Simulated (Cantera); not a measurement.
Charge: 1 mol CCl4, 0.014 mol F2, 10 mol H2, equilibrated at 2000 °C and 24.0 Torr.

Cantera equilibrium calculation (NASA polynomials, part measured and part estimated; ideal gas, pure solids and liquids). Candidate condensed phases: C, C6H6, C7H8, C8H18; 118 gas species. Kinetics and transport are ignored.

Base state: H2 0.633, HCl 0.311, H 0.0374, Cl 0.0133, C2H2 (acetylene) 0.00239, HF 0.00227 (mole fractions); condensed: C(graphite).

Task: What changes in the equilibrium state with this change: F2 from 0.014 to 0.63 mol?

Result: 
| species | before | after |
|---|---|---|
| H2 | 0.633 | 0.556 |
| HCl | 0.311 | 0.296 |
| HF | 0.00227 | 0.0973 |
| H | 0.0374 | 0.0351 |
| Cl | 0.0133 | 0.0134 |
| C2H2 (acetylene) | 0.00239 | 0.00210 |
| C(graphite), mol | 0.940 | 0.945 |

Task: What changes in the equilibrium state with this change: H2 from 10 to 0.33 mol?

Result: 
| species | before | after |
|---|---|---|
| Cl | 0.0133 | 0.829 |
| HCl | 0.311 | 0.158 |
| HF | 0.00227 | 0.00694 |
| H2 | 0.633 | 4.16e-5 |
| H | 0.0374 | 0.000303 |
| C2H2 (acetylene) | 0.00239 | 1.57e-7 |
| Cl2 | 1.64e-6 | 0.00640 |
| C2Cl2 | 4.96e-9 | 1.93e-5 |
| F | 1.46e-7 | 5.52e-5 |
| C(graphite), mol | 0.940 | 1.000 |

Task: What changes in the equilibrium state with this change: temperature from 2000 °C to 2577 °C?

Result: 
```json
[
 {"species": "H2", "before": "0.633", "after": "0.383"},
 {"species": "H", "before": "0.0374", "after": "0.336"},
 {"species": "HCl", "before": "0.311", "after": "0.162"},
 {"species": "Cl", "before": "0.0133", "after": "0.0977"},
 {"species": "C2H2 (acetylene)", "before": "0.00239", "after": "0.0150"},
 {"species": "C5", "before": "<1e-9", "after": "2.05e-5"},
 {"species": "C2", "before": "2.80e-8", "after": "0.000178"},
 {"species": "C(graphite), mol", "before": "0.940", "after": "0.363"}
]
```
